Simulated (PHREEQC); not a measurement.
0.086 mol of Quartz (SiO2) reacts with 1 kg of water at 80 °C by the database's rate law, with 2.2 m² per mol, salt factor 1. Oxygen is held at 0.21 atm. No CO2 enters from the air. Nothing may precipitate in this run.

The numbers come from PHREEQC with the ion-association model, phreeqc.dat.

```csv
time (s),pH,dissolved Si (mol/kgw),SI of Quartz
8000,6.29,8.77e-9,-4.76
12700,6.29,1.39e-8,-4.56
20100,6.29,2.20e-8,-4.36
31800,6.29,3.49e-8,-4.16
50500,6.29,5.54e-8,-3.96
80000,6.29,8.77e-8,-3.76
127000,6.29,1.39e-7,-3.56
201000,6.29,2.20e-7,-3.36
318000,6.29,3.49e-7,-3.16
505000,6.29,5.54e-7,-2.96
800000,6.29,8.77e-7,-2.76
1270000,6.29,1.39e-6,-2.56
2010000,6.29,2.20e-6,-2.36
3180000,6.29,3.48e-6,-2.16
5050000,6.29,5.51e-6,-1.96
8000000,6.29,8.70e-6,-1.76
```

At this temperature some constants are extrapolated from 25 °C, and those without enthalpy data are left unchanged.
